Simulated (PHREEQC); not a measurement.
Predominance of As at 40 °C: total As 2e-05 mol/kgw, in an inert sodium salt; pH is set by adding NaOH or an inert acid, and the ionic strength runs from 0.0011 to 0.45 mol/kgw over the map. No CO2 enters from the air. The second axis is pe, inside the stability field of water, with full redox equilibrium. Solids allowed: Arsenolite, As_native. Others were left out.  Each point names the form that holds most of the As.

Equilibrium calculation in PHREEQC: ion-association model, wateq4f.dat.

Problem. Which form predominates at each of these points? (1) pH 10, pe -4 (Eh -0.25 V); (2) pH 6, pe -2 (Eh -0.12 V); (3) pH 10, pe 5 (Eh 0.31 V); (4) pH 1, pe 17 (Eh 1.06 V); (5) pH 13, pe -6 (Eh -0.37 V).

Solution. (1) HAsO4-2; (2) H3AsO3 (aq); (3) HAsO4-2; (4) H3AsO4 (aq); (5) AsO4-3.

Phases and species missing from the database can't appear, and slow reactions may keep a real system off this map. At this temperature some constants are extrapolated from 25 °C, and those without enthalpy data are left unchanged.
